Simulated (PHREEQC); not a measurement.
Dissolve 0.025 mol/kgw NH3, 0.009 mol/kgw NaAlO2 and 0.0053 mol/kgw Na2CO3 at 25 °C. Closed to the air; pH follows from the charge balance.

Computed with PHREEQC (ion-association model, phreeqc.dat).

Q: Give the saturation index SI = log(IAP/K) of Al(OH)3(a) (Al(OH)3), Gibbsite (Al(OH)3), before anything precipitates. Which could form?

A: Al(OH)3(a) -1.22; Gibbsite +1.47. Supersaturated: Gibbsite. (pH 10.98.)
